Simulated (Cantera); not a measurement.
Predominance diagram of Ti at 750 K against the partial pressures of O₂ and N₂ (log10, bar). Cantera with NASA thermochemical tables; ideal gases at 1 bar, condensed phases pure. Candidates: Ti(α), TiN(s), TiO(s), TiO₂(rutile), Ti₂O₃(s), Ti₃O₅(s), Ti₄O₇(s). Only these pure phases compete in this equilibrium. TiN, TiO: taken at fixed stoichiometry. Not in the tables: Magnéli phases beyond Ti₄O₇, Ti₂N.

```
log p(N₂) \ log p(O₂)
        columns: -49, -46.6, -44.1, -41.6, -39.2, -36.8, -34.3, -31.8, -29.4, -27, -24.5, -22, -19.6, -17.2, -14.7, -12.2, -9.8, -7.3, -4.9, -2.4, 0
      0  A A A A A B B B B B B B B B B B B B B B B
     -2  A A A A A B B B B B B B B B B B B B B B B
     -4  A A A A B B B B B B B B B B B B B B B B B
     -6  A A A A B B B B B B B B B B B B B B B B B
     -8  A A A C B B B B B B B B B B B B B B B B B
    -10  A A A C B B B B B B B B B B B B B B B B B
    -12  A A A C B B B B B B B B B B B B B B B B B
    -14  A A D C B B B B B B B B B B B B B B B B B
    -16  A D D C B B B B B B B B B B B B B B B B B
    -18  A D D C B B B B B B B B B B B B B B B B B
    -20  D D D C B B B B B B B B B B B B B B B B B
    -22  D D D C B B B B B B B B B B B B B B B B B
    -24  D D D C B B B B B B B B B B B B B B B B B
    -26  D D D C B B B B B B B B B B B B B B B B B
    -28  D D D C B B B B B B B B B B B B B B B B B
```

A: TiN(s); B: TiO₂(rutile); C: Ti₄O₇(s); D: Ti₂O₃(s).
